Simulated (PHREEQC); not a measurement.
Predominance of Fe at 25 °C: total Fe 0.0002 mol/kgw, in an inert sodium salt; pH is set by adding NaOH or an inert acid, and the ionic strength runs from 0.0017 to 0.14 mol/kgw over the map. No CO2 enters from the air. The second axis is pe, inside the stability field of water, with full redox equilibrium. Only these solids could form: Goethite, Magnetite.  Each point names the form that holds most of the Fe.

Computed with PHREEQC (ion-association model, wateq4f.dat).

### Question
At pe = 0.5, how does the predominant form change with pH (grid from 1 to 13, step 1)?

### Answer
Fe+2 at pH 1 to 5; Goethite (solid) at pH 6 to 13.

### Question
At pe = -4, how does the predominant form change with pH (grid from 5 to 13, step 1)?

### Answer
Fe+2 at pH 5 to 6; Magnetite (solid) at pH 7 to 10; Goethite (solid) at pH 11 to 13.

Phases and species missing from the database can't appear, and slow reactions may keep a real system off this map.  Solid Fe(OH)2 and iron metal are not in the database.
